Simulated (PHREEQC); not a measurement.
0.057 mol of Quartz (SiO2) reacts with 1 kg of water at 25 °C by the database's rate law, with 1.2 m² per mol, salt factor 1. Oxygen is held at 0.21 atm. CO2 from the air is kept out. Nothing may precipitate in this run.

Base run: PHREEQC, ion-association model, phreeqc.dat. Each further column changes one thing. The table gives dissolved Si (mol/kgw).

```tsv
time (s)	base	surface area ten times larger	temperature from 25 to 40 °C
1.25e7	1.74e-8	1.73e-7	9.88e-8
3.75e7	5.21e-8	5.19e-7	2.96e-7
5.00e7	6.95e-8	6.92e-7	3.95e-7
7.50e7	1.04e-7	1.04e-6	5.92e-7
1.00e8	1.39e-7	1.38e-6	7.89e-7
1.12e8	1.56e-7	1.55e-6	8.87e-7
1.38e8	1.91e-7	1.89e-6	1.08e-6
1.62e8	2.26e-7	2.23e-6	1.28e-6
1.75e8	2.43e-7	2.40e-6	1.38e-6
2.00e8	2.78e-7	2.74e-6	1.57e-6
```

 Constants without temperature data keep their 25 °C values here.
